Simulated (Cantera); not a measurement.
## Equilibrium for sublimation and decomposition of ceramics: Si3N4 + C + N2

Charge: 1 mol Si3N4, 0.0075 mol C, 2.7 mol N2.

Cantera equilibrium calculation (NASA polynomials, part measured and part estimated; ideal gas, pure solids and liquids). Candidate condensed phases: C, Si, SiC, Si3N4; 20 gas species. Mutual solubility and eutectic melting of coexisting phases are not modelled. Rates play no part.

Problem. Map the stable condensed phases over T = 2098, 2173, 2248, 2323, 2398, 2473, 2548, 2623, 2698, 2773 K and P in Pa = 1, 4, 16, 63, 250, 1000, 4000, 16000, 63000, 250000, 1000000.

Solution. 
```
T in K \ P in Pa
               1       4      16      63     250    1000    4000   16000   63000  250000 1000000
   2773        A       A       A       A       A       A       A       B       B       B       B
   2698        A       A       A       A       A       A       A       B       B       B       C
   2623        A       A       A       A       A       A       B       B       B       C       C
   2548        A       A       A       A       A       A       B       B       B       C       C
   2473        A       A       A       A       A       A       B       B       C       C       C
   2398        A       A       A       A       A       B       B       B       C       C       C
   2323        A       A       A       A       A       B       B       C       C       C       D
   2248        A       A       A       A       B       B       C       C       C       C       D
   2173        A       A       A       A       B       B       C       C       C       D       D
   2098        A       A       A       B       B       C       C       C       D       D       D
```
A: gas only; B: Si; C: Si + SiC; D: SiC + Si3N4.
